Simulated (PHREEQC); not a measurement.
Dissolve 0.041 mol Cu(BF4)2, 0.046 mol HBF4 and 0.015 mol Na2SO4 per kg of water at 25 °C. Closed to the air; pH follows from the charge balance.

All values are PHREEQC results (ion-association model, wateq4f.dat), not measurements.

Q: Give the saturation index SI = log(IAP/K) of Mirabilite (Na2SO4:10H2O), CuF2:2H2O (CuF2:2H2O), Chalcanthite (CuSO4:5H2O), before anything precipitates. Which could form?

A: Mirabilite -5.03; CuF2:2H2O -4.46; Chalcanthite -2.09. All of them are undersaturated. (pH 1.52.)

Real BF4- forms and hydrolyses slowly; the run takes it at equilibrium.
